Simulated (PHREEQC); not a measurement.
PHREEQC input (ion-association model, wateq4f.dat):

```
SOLUTION 1
  temp 25
  units mol/kgw
  pH 7 charge
  S(6) 0.064
  Zn 0.064
  As(5) 0.0046
  F 0.00086
  Na 0.00086
END
```

Output (species under 1e-10 mol/kgw left out):

```
Initial solution 1.

-----------------------------Solution composition------------------------------

	Elements           Molality       Moles

	As(5)             4.600e-03   4.600e-03
	F                 8.600e-04   8.600e-04
	Na                8.600e-04   8.600e-04
	S(6)              6.400e-02   6.400e-02
	Zn                6.400e-02   6.400e-02

----------------------------Description of solution----------------------------

                                       pH  =   2.854      Charge balance
                                       pe  =   4.000
                        Activity of water  =   0.998
                 Ionic strength (mol/kgw)  =   1.352e-01
                       Mass of water (kg)  =   1.000e+00
                 Total alkalinity (eq/kg)  =  -4.600e-03
                       Temperature (°C)  =  25.00
                  Electrical balance (eq)  =  -2.473e-15
 Percent error, 100*(Cat-|An|)/(Cat+|An|)  =  -0.00
                               Iterations  =  13
                                  Total H  = 1.110262e+02
                                  Total O  = 5.578062e+01

----------------------------Distribution of species----------------------------

                                               Log       Log       Log    mole V
   Species          Molality    Activity  Molality  Activity     Gamma  cm³/mol

   H+              1.722e-03   1.400e-03    -2.764    -2.854    -0.090      0.00
   H2O             5.551e+01   9.983e-01     1.744    -0.001     0.000     18.07
As(5)         4.600e-03
   H2AsO4-         3.810e-03   2.914e-03    -2.419    -2.535    -0.116     (0)
   H3AsO4          7.892e-04   8.141e-04    -3.103    -3.089     0.014     (0)
   HAsO4-2         4.208e-07   1.440e-07    -6.376    -6.842    -0.466     (0)
F             8.600e-04
   HF              4.824e-04   4.977e-04    -3.317    -3.303     0.014     (0)
   F-              3.211e-04   2.370e-04    -3.493    -3.625    -0.132     (0)
   ZnF+            5.393e-05   4.125e-05    -4.268    -4.385    -0.116     (0)
   H2F2            6.257e-07   6.455e-07    -6.204    -6.190     0.014     (0)
   HF2-            6.131e-07   4.526e-07    -6.212    -6.344    -0.132     (0)
   NaF             8.329e-08   8.592e-08    -7.079    -7.066     0.014     (0)
Na            8.600e-04
   Na+             8.234e-04   6.299e-04    -3.084    -3.201    -0.116     (0)
   NaSO4-          3.655e-05   2.815e-05    -4.437    -4.551    -0.113     (0)
   NaF             8.329e-08   8.592e-08    -7.079    -7.066     0.014     (0)
S(6)          6.400e-02
   SO4-2           2.650e-02   8.915e-03    -1.577    -2.050    -0.473     (0)
   ZnSO4           2.496e-02   2.575e-02    -1.603    -1.589     0.014     (0)
   Zn(SO4)2-2      5.452e-03   1.866e-03    -2.263    -2.729    -0.466     (0)
   HSO4-           1.605e-03   1.213e-03    -2.794    -2.916    -0.121     (0)
   NaSO4-          3.655e-05   2.815e-05    -4.437    -4.551    -0.113     (0)
Zn            6.400e-02
   Zn+2            3.354e-02   1.232e-02    -1.474    -1.909    -0.435     (0)
   ZnSO4           2.496e-02   2.575e-02    -1.603    -1.589     0.014     (0)
   Zn(SO4)2-2      5.452e-03   1.866e-03    -2.263    -2.729    -0.466     (0)
   ZnF+            5.393e-05   4.125e-05    -4.268    -4.385    -0.116     (0)
   ZnOH+           1.259e-08   9.632e-09    -7.900    -8.016    -0.116     (0)

------------------------------Saturation indices-------------------------------

  Phase               SI** log IAP   log K(298 K,   1 atm)

  As2O5(cr)       -14.40     -6.18    8.23  As2O5
  Bianchite        -2.20     -3.96   -1.76  ZnSO4:6H2O
  Goslarite        -2.00     -3.96   -1.96  ZnSO4:7H2O
  H2(g)           -13.71    -16.86   -3.15  H2
  H2O(g)           -1.51     -0.00    1.51  H2O
  Mirabilite       -7.34     -8.46   -1.11  Na2SO4:10H2O
  O2(g)           -55.77    -58.67   -2.89  O2
  Thenardite       -8.27     -8.45   -0.18  Na2SO4
  Zincite(c)       -7.34      3.80   11.14  ZnO
  Zincosite        -6.97     -3.96    3.01  ZnSO4
  Zn(OH)2-a        -8.65      3.80   12.45  Zn(OH)2
  Zn(OH)2-b        -7.95      3.80   11.75  Zn(OH)2
  Zn(OH)2-c        -8.40      3.80   12.20  Zn(OH)2
  Zn(OH)2-e        -7.70      3.80   11.50  Zn(OH)2
  Zn(OH)2-g        -7.91      3.80   11.71  Zn(OH)2
  Zn2(OH)2SO4      -7.66     -0.16    7.50  Zn2(OH)2SO4
  Zn3O(SO4)2      -23.14     -4.12   19.02  ZnO:2ZnSO4
  Zn4(OH)6SO4     -20.97      7.43   28.40  Zn4(OH)6SO4
  ZnF2             -7.64     -9.16   -1.52  ZnF2
  ZnMetal         -35.67     -9.91   25.76  Zn
  ZnO(a)           -7.51      3.80   11.31  ZnO
  ZnSO4:H2O        -3.39     -3.96   -0.57  ZnSO4:H2O

**For a gas, SI = log10(fugacity). Fugacity = pressure * phi / 1 atm.
  For ideal gases, phi = 1.
```

This is a speciation only: nothing precipitates in the calculation. The database has no arsenate complexes of Zn. Rows of some solids may be left out of the saturation table. The pe isn't typed and stays at its default of 4, so the indices of metals, sulfur and redox gases mean little.
